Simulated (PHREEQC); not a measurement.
# Acid mine or pickling water: an equilibrium model

Synthetic water in mg/kgw, 25 °C, pH 1.83, pe 8.4:

```csv
constituent,mg/kgw
Na,10.4
K,10.2
Ca,370
Mg,9.52
Cl,278
S(6) as SO4,2020
Pb,0.731
O(0) (dissolved oxygen),3.09
Cu(2),1.83
Ba,2.75
Sr,1.93
Fe(3),15.4
```

Valence states are taken as typed.

The numbers come from PHREEQC with the ion-association model, wateq4f.dat.

Each row changes one thing in this solution. This is a speciation only: nothing precipitates in the calculation.

| case | ionic strength (mol/kgw) | SO4-2 (mol/kgw) | HSO4- (mol/kgw) | Ca+2 (mol/kgw) | CaSO4 (mol/kgw) | CaHSO4+ (mol/kgw) | SI of Gypsum (CaSO4:2H2O) | SI of Anglesite (PbSO4) |
|---|---|---|---|---|---|---|---|---|
| as made | 0.0500 | 0.00975 | 0.00789 | 0.00630 | 0.00265 | 0.000282 | -0.29 | -0.72 |
| temperature from 25 to 30 °C at the same typed pH | 0.0493 | 0.00927 | 0.00837 | 0.00631 | 0.00263 | 0.000299 | -0.31 | -0.76 |
| Fe(3) from 15.4 to 30.8 mg/kgw | 0.0499 | 0.00962 | 0.00778 | 0.00633 | 0.00262 | 0.000280 | -0.30 | -0.72 |
| all concentrations times 3 at the same typed pH | 0.124 | 0.0296 | 0.0193 | 0.0152 | 0.0112 | 0.00129 | +0.34 | -0.19 |

Species that the database lacks are ignored. Some of these states are supersaturated (in Barite, Hematite (slow to form), Gypsum, for instance).
